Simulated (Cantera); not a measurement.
Stirred combustor or abatement burner

A perfectly stirred reactor is fed with 6.18 % C₂H₆, 19.7 % O₂, 74.2 % N₂, at 0.210 bar; it is adiabatic with a 775 K inlet, and is followed from long to short residence time, starting on the burning branch (τ in s: 0.037, 0.014, 0.0054, 0.0021, 0.0008, 0.0003, 0.00012, 4.5e-05, 1.7e-05).

Detailed kinetics in Cantera: GRI-Mech 3.0 (53 species, 325 reactions).

| τ (s) | T (K) | x C₂H₆ | x O₂ | x NO₂ | x HO₂ | x CH₃ |
|---|---|---|---|---|---|---|
| 0.037 | 2325 | 8.03e-7 | 0.0111 | 8.18e-8 | 8.32e-7 | 4.24e-6 |
| 0.014 | 2265 | 2.10e-6 | 0.0134 | 3.26e-8 | 8.98e-7 | 8.78e-6 |
| 0.0054 | 2207 | 5.37e-6 | 0.0154 | 1.28e-8 | 1.04e-6 | 1.90e-5 |
| 0.0021 | 2161 | 1.38e-5 | 0.0173 | 6.27e-9 | 1.33e-6 | 4.42e-5 |
| 0.00080 | 2125 | 3.75e-5 | 0.0195 | 3.94e-9 | 2.09e-6 | 0.000113 |
| 0.00030 | 2082 | 0.000117 | 0.0245 | 3.00e-9 | 5.13e-6 | 0.000332 |
| 0.00012 | 775 | 0.0618 | 0.197 | <1e-12 | <1e-12 | <1e-12 |
| 4.5e-5 | 775 | 0.0618 | 0.197 | <1e-12 | <1e-12 | <1e-12 |
| 1.7e-5 | 775 | 0.0618 | 0.197 | <1e-12 | <1e-12 | <1e-12 |
x: mole fraction; the columns are a selection and need not sum to one.
